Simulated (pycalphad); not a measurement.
# Effect of Si content in Mg-Cu-Si

CALPHAD calculation (pycalphad, COST 507 light-alloy database (1999)), 1 atm. These are 1990s assessments: newer ones move some temperatures and phases. Amounts are mole fractions of atoms.

Question: One of these alloys has its liquidus at 586 °C, its solidus at 478 °C, and holds HCP_A3 0.76, CUMG2 0.20, MG2SI 0.04 at 177 °C. Which?
(A) Mg-6.72Cu-1.94Si (at.%)
(B) Mg-6.72Cu-1.29Si (at.%)
(C) Mg-6.72Cu-7.77Si (at.%)
(D) Mg-6.72Cu-10.36Si (at.%)
(E) Mg-6.72Cu-2.59Si (at.%)

Answer: B, Mg-6.72Cu-1.29Si (at.%). The others: Mg-6.72Cu-1.94Si (at.%), liquidus 598, solidus 478; Mg-6.72Cu-2.59Si (at.%), liquidus 630, solidus 478; Mg-6.72Cu-7.77Si (at.%), liquidus 792, solidus 478; Mg-6.72Cu-10.36Si (at.%), liquidus 847, solidus 478

Database names, with the compositions (at.%) that they take in these runs: CUMG2: Mg 67 Cu 33; MG2SI: Mg 67 Si 33. HCP_A3 is hcp.
